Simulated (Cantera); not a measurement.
An isothermal, constant-pressure homogeneous reactor starts with C₂H₄ : O₂ : N₂ = 0.018 : 0.0051 : 1 (molar parts), equivalence ratio 11, at 1250 K and 11.0 bar. Integrator tolerance rtol = 1e-08.

Model: GRI-Mech 3.0 (53 species, 325 reactions), integrated in Cantera. GRI-Mech 3.0 was tuned for natural gas; its chemistry of ethylene as a main component is partial and can be far from experiment. GRI-Mech 3.0 stops at C3 and has no aromatics, soot or wall deposition, so with more carbon than oxygen in the feed, carbon stays in small species such as C2H2 where larger ones or solid carbon would form.

| quantity | before | after |
|---|---|---|
| x(C₂H₄) at 200 s | 0.00243 (gas-phase equilibrium 0.000740) | 0.000602 (gas-phase equilibrium 0.000110) |
| x(O₂) at 200 s | <1e-12 (gas-phase equilibrium <1e-12) | <1e-12 (gas-phase equilibrium <1e-12) |
| x(N₂O) at 200 s | <1e-12 (gas-phase equilibrium <1e-12) | <1e-12 (gas-phase equilibrium <1e-12) |
| x(H₂O) at 200 s | 0.00121 (gas-phase equilibrium 2.19e-8) | 1.89e-8 (gas-phase equilibrium 3.82e-8) |
| x(CH₄) at 200 s | 0.00808 (gas-phase equilibrium 0.00791) | 0.00236 (gas-phase equilibrium 0.00114) |
| x(O) at 200 s | <1e-12 (gas-phase equilibrium <1e-12) | <1e-12 (gas-phase equilibrium <1e-12) |
| x(CH₃) at 200 s | 3.13e-7 (gas-phase equilibrium 2.29e-7) | 1.86e-6 (gas-phase equilibrium 8.43e-7) |

Q: What was changed between the two runs?
A) temperature 1250 to 1025 K
B) O2 0.0051 to 0.0035 parts
C) temperature 1250 to 1498 K
D) C2H4 0.018 to 0.083 parts

A: C, temperature 1250 to 1498 K
